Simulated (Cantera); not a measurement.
HF + SO2 (abatement and gas-phase synthesis)

Charge: 1 mol HF, 0.0062 mol SO2, equilibrated at 1298 K and 110 bar.

Equilibrium computed with Cantera from the NASA thermochemical tables; the gas is ideal and each condensed phase is pure. Candidate condensed phases: H2O, H2SO4, S; 43 gas species. The ideal-gas law is rough above about 30 bar. The tables' values for SOF2 are old estimates; treat these amounts as uncertain. Kinetics and transport are ignored.

The x(HF) is 0.992 and the x(SO2) is 0.00614. The x(H2F2) comes out as 0.00195 and the x(H2O) comes out as 3.02e-5. The x(SOF2) comes out as 2.36e-5 and the x(SO2F2) is 4.92e-6. The x(H3F3) is 3.33e-6 and the x(S2F2 (SSF2)) comes out as 1.06e-6. The gas amount is 1.004 mol and the log10 activity of S(l) (absent) comes out as -3.53.
